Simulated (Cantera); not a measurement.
Input (Python, Cantera):

```python
import numpy as np
import cantera as ct

gas = ct.Solution("gri30.yaml")
gas.TPX = 1200, 66000, {'C2H6': 0.0094, 'O2': 0.024, 'N2': 1}
reactor = ct.IdealGasConstPressureReactor(gas, energy="off", clone=False)
net = ct.ReactorNet([reactor])
net.rtol, net.atol = 1e-08, 1e-18
show = ['C2H6', 'O2', 'CO2', 'CH2O', 'CH3', 'C2H4', 'NO']
times = np.geomspace(0.0004, 20, 13)

steps = ct.SolutionArray(gas, extra=["t"])
rows = []
print(f"{'t/s':>10s}{'T/K':>9s}{'P/Pa':>11s}" + "".join(f"{s:>11s}" for s in show))
for t in times:
    while net.time < t:
        t_next = net.step()
        steps.append(gas.state, t=t_next)
    rows.append([np.interp(t, steps.t, y) for y in (steps.T, steps.P, *steps(*show).X.T)])
    print(f"{t:10.3e}{rows[-1][0]:9.1f}{rows[-1][1]:11.4g}" + "".join(f"{x:11.3e}" for x in rows[-1][2:]))
rate = np.gradient(steps.T, steps.t)
print("integrator steps:", len(steps.t))
if steps.T.max() > steps.T[0] + 200:
    print(f"time of steepest temperature rise: {steps.t[rate.argmax()]:.4e} s")
gas.TPX = 1200, 66000, {'C2H6': 0.0094, 'O2': 0.024, 'N2': 1}
gas.equilibrate("TP")
print(f"equilibrium (TP): T = {gas.T:.1f} K  " + "  ".join(f"{s} {gas[s].X[0]:.3e}" for s in show))
```

Result:

```
       t/s      T/K       P/Pa       C2H6         O2        CO2       CH2O        CH3       C2H4         NO
 4.000e-04   1200.0    6.6e+04  9.086e-03  2.322e-02  7.717e-10  2.811e-07  4.629e-06  6.400e-06  1.042e-16
 9.855e-04   1200.0    6.6e+04  8.996e-03  2.319e-02  1.756e-08  6.430e-06  4.494e-06  8.835e-05  9.121e-15
 2.428e-03   1200.0    6.6e+04  7.851e-03  2.281e-02  6.130e-07  9.304e-05  1.608e-05  1.121e-03  1.186e-12
 5.981e-03   1200.0    6.6e+04  4.857e-04  1.434e-02  3.307e-04  2.619e-04  9.294e-05  3.654e-03  2.081e-09
 1.474e-02   1200.0    6.6e+04  4.577e-06  3.511e-03  2.349e-03  9.566e-06  2.391e-05  3.180e-05  4.219e-08
 3.630e-02   1200.0    6.6e+04  1.179e-15  3.099e-07  9.146e-03  1.662e-10  3.194e-10  2.341e-13  3.273e-07
 8.944e-02   1200.0    6.6e+04  4.852e-16  1.972e-08  9.758e-03  6.430e-11  6.465e-11  1.588e-13  3.276e-07
 2.204e-01   1200.0    6.6e+04  2.958e-16  2.359e-09  1.001e-02  3.800e-11  2.635e-11  1.298e-13  3.223e-07
 5.429e-01   1200.0    6.6e+04  1.925e-16  3.364e-10  1.014e-02  2.885e-11  1.189e-11  1.158e-13  3.037e-07
 1.337e+00   1200.0    6.6e+04  1.387e-16  5.087e-11  1.022e-02  2.536e-11  5.165e-12  1.093e-13  2.581e-07
 3.295e+00   1200.0    6.6e+04  1.127e-16  7.973e-12  1.027e-02  2.400e-11  2.171e-12  1.057e-13  1.855e-07
 8.118e+00   1200.0    6.6e+04  9.886e-17  1.319e-12  1.030e-02  2.347e-11  9.162e-13  1.030e-13  1.112e-07
 2.000e+01   1200.0    6.6e+04  8.815e-17  2.304e-13  1.032e-02  2.324e-11  3.925e-13  1.006e-13  5.713e-08
integrator steps: 2974
equilibrium (TP): T = 1200.0 K  C2H6 3.209e-22  O2 8.645e-16  CO2 1.035e-02  CH2O 2.307e-11  CH3 3.008e-15  C2H4 3.411e-19  NO 1.389e-11
```

Computed with Cantera and GRI-Mech 3.0 (53 species, 325 reactions). The temperature is held fixed by assumption; the heat of reaction is taken as removed at once.
